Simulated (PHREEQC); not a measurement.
Part of a PHREEQC output (ion-association model, phreeqc.dat) (species under 1e-09 mol/kgw left out):

```
Initial solution 1.

-----------------------------Solution composition------------------------------

	Elements           Molality       Moles

	Cl                7.700e-04   7.700e-04
	F                 1.604e-02   1.604e-02
	Li                1.600e-02   1.600e-02
	N(-3)             4.200e-05   4.200e-05

----------------------------Description of solution----------------------------

                                       pH  =   4.425      Charge balance
                                       pe  =   4.000
    Specific Conductance (µS/cm,  20°C)  = 1249
                        Density (g/cm³)  =   0.99866
                               Volume (L)  =   1.00179
                        Activity of water  =   0.999
                 Ionic strength (mol/kgw)  =   1.608e-02
                       Mass of water (kg)  =   1.000e+00
                 Total alkalinity (eq/kg)  =  -7.700e-04
                       Temperature (°C)  =  20.00
                  Electrical balance (eq)  =   6.437e-18
 Percent error, 100*(Cat-|An|)/(Cat+|An|)  =   0.00
                               Iterations  =   7
                                  Total H  = 1.110134e+02
                                  Total O  = 5.550622e+01

----------------------------Distribution of species----------------------------

                                               Log       Log       Log    mole V
   Species          Molality    Activity  Molality  Activity     Gamma  cm³/mol

   H+              4.183e-05   3.756e-05    -4.379    -4.425    -0.047      0.00
   H2O             5.551e+01   9.994e-01     1.744    -0.000     0.000     18.05
Cl            7.700e-04
   Cl-             7.700e-04   6.777e-04    -3.114    -3.169    -0.055     17.99
F             1.604e-02
   F-              1.528e-02   1.343e-02    -1.816    -1.872    -0.056     -1.30
   HF              6.894e-04   6.920e-04    -3.162    -3.160     0.002     12.26
   HF2-            3.876e-05   3.419e-05    -4.412    -4.466    -0.054     21.89
Li            1.600e-02
   Li+             1.600e-02   1.422e-02    -1.796    -1.847    -0.051     -1.18
N(-3)         4.200e-05
   NH4+            4.200e-05   3.674e-05    -4.377    -4.435    -0.058     17.87

------------------------------Saturation indices-------------------------------

  Phase               SI** log IAP   log K(293 K,   1 atm)

  H2(g)           -16.89    -19.98   -3.09  H2
  H2O(g)           -1.63     -0.00    1.63  H2O
  NH3(g)          -11.31     -9.41    1.90  NH3
  O2(g)           -51.21    -54.06   -2.85  O2

**For a gas, SI = log10(fugacity). Fugacity = pressure * phi / 1 atm.
  For ideal gases, phi = 1.
```

**Question.** What share of the F does its main species hold, and what mean charge does dissolved F carry?

**Answer.** F- holds 95 % of the F; over all its species the charge per F is -0.95.

Precipitation was switched off in this run. Species that the database lacks are ignored. Rows of some solids may be left out of the saturation table. The pe isn't typed and stays at its default of 4, so the indices of metals, sulfur and redox gases mean little.
